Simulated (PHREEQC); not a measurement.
PHREEQC input (Pitzer model, pitzer.dat):

```
SOLUTION 1
  temp 35
  units mol/kgw
  pH 7 charge
  Cl 6.2
  Mg 3.1
  S(6) 0.27
  K 0.54
END
```

Output (species under 1e-08 mol/kgw left out):

```
Initial solution 1.

-----------------------------Solution composition------------------------------

	Elements           Molality       Moles

	Cl                6.200e+00   6.200e+00
	K                 5.400e-01   5.400e-01
	Mg                3.100e+00   3.100e+00
	S(6)              2.700e-01   2.700e-01

----------------------------Description of solution----------------------------

                                       pH  =   4.468      Charge balance
                                       pe  =   4.000
    Specific Conductance (µS/cm,  35°C)  = 161785
                        Density (g/cm³)  =   1.22054
                               Volume (L)  =   1.09968
                        Activity of water  =   0.705
                 Ionic strength (mol/kgw)  =   1.011e+01
                       Mass of water (kg)  =   1.000e+00
                 Total alkalinity (eq/kg)  =   1.834e-14
                       Temperature (°C)  =  35.00
                  Electrical balance (eq)  =   3.346e-12
 Percent error, 100*(Cat-|An|)/(Cat+|An|)  =   0.00
                               Iterations  =  15
                         Gamma iterations  =   6
                      Osmotic coefficient  =   1.92174
                         Density of water  =   0.99403
                                  Total H  = 1.110124e+02
                                  Total O  = 5.658622e+01

----------------------------Distribution of species----------------------------

                                                    MacInnes  MacInnes
                                MacInnes       Log       Log       Log    mole V
   Species          Molality    Activity  Molality  Activity     Gamma  cm³/mol

   H+              2.103e-06   3.402e-05    -5.677    -4.468     1.209      0.00
   OH-             1.544e-08   4.332e-10    -7.811    -9.363    -1.552     10.43
   H2O             5.551e+01   7.047e-01     1.744    -0.152     0.000     18.12
Cl            6.200e+00
   Cl-             6.200e+00   4.510e+00     0.792     0.654    -0.138     20.71
K             5.400e-01
   K+              5.400e-01   7.061e-01    -0.268    -0.151     0.116     13.70
Mg            3.100e+00
   Mg+2            3.100e+00   6.609e+01     0.491     1.820     1.329    -16.23
   MgOH+           4.025e-06   4.946e-06    -5.395    -5.306     0.089     (0)
S(6)          2.700e-01
   SO4-2           2.700e-01   5.868e-04    -0.569    -3.232    -2.663     30.23
   HSO4-           1.938e-06   2.523e-06    -5.713    -5.598     0.115     42.94

------------------------------Saturation indices-------------------------------

  Phase               SI** log IAP   log K(308 K,   1 atm)

  Arcanite         -1.77     -3.53   -1.76  K2SO4
  Bischofite       -2.25      2.22    4.47  MgCl2:6H2O
  Brucite          -6.14    -16.91  -10.76  Mg(OH)2
  Carnallite       -1.73      2.72    4.45  KMgCl3:6H2O
  Epsomite         -0.70     -2.48   -1.78  MgSO4:7H2O
  H2O(g)           -1.41     -0.15    1.26  H2O
  Hexahydrite      -0.73     -2.32   -1.60  MgSO4:6H2O
  Kainite          -1.17     -1.36   -0.19  KMgClSO4:3H2O
  Kieserite        -1.11     -1.56   -0.45  MgSO4:H2O
  Leonhardite      -1.13     -2.02   -0.89  MgSO4:4H2O
  Leonite          -1.57     -5.55   -3.98  K2Mg(SO4)2:4H2O
  MgCl2_2H2O      -10.93      2.82   13.75  MgCl2:2H2O
  MgCl2_4H2O       -4.26      2.52    6.78  MgCl2:4H2O
  Misenite        -39.83    -50.64  -10.81  K8H6(SO4)7
  Pentahydrite     -0.89     -2.17   -1.28  MgSO4:5H2O
  Schoenite        -1.53     -5.86   -4.33  K2Mg(SO4)2:6H2O
  Sylvite          -0.50      0.50    1.00  KCl

**For a gas, SI = log10(fugacity). Fugacity = pressure * phi / 1 atm.
  For ideal gases, phi = 1.
```

No solid was allowed to form. Complexes and solids missing from the database can't appear. Rows of some solids may be left out of the saturation table. The pe isn't typed and stays at its default of 4, so the indices of metals, sulfur and redox gases mean little. Solids whose constants lack an enthalpy keep their 25 °C log K in the table.
